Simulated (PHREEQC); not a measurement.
Predominance of As at 25 °C: total As 2e-06 mol/kgw, C(4) 0.0044, in an inert sodium salt; pH is set by adding NaOH or an inert acid, and the ionic strength runs from 0.11 to 0.26 mol/kgw over the map. No CO2 enters from the air. The second axis is pe, inside the stability field of water, with full redox equilibrium; C(-4) is shut off. Solids allowed: Arsenolite, As_native. Others were left out.  Each point names the form that holds most of the As.

The numbers come from PHREEQC with the ion-association model, wateq4f.dat.

**Question.** Which form predominates at each of these points? (1) pH 1, pe 17 (Eh 1.01 V); (2) pH 1, pe 18 (Eh 1.06 V); (3) pH 5, pe 5 (Eh 0.30 V); (4) pH 13, pe -2 (Eh -0.12 V); (5) pH 10, pe 4 (Eh 0.24 V); (6) pH 5, pe 12 (Eh 0.71 V); (7) pH 7, pe -2 (Eh -0.12 V).

**Answer.** (1) H3AsO4 (aq); (2) H3AsO4 (aq); (3) H2AsO4-; (4) AsO4-3; (5) HAsO4-2; (6) H2AsO4-; (7) H3AsO3 (aq).

Phases and species missing from the database can't appear, and slow reactions may keep a real system off this map.
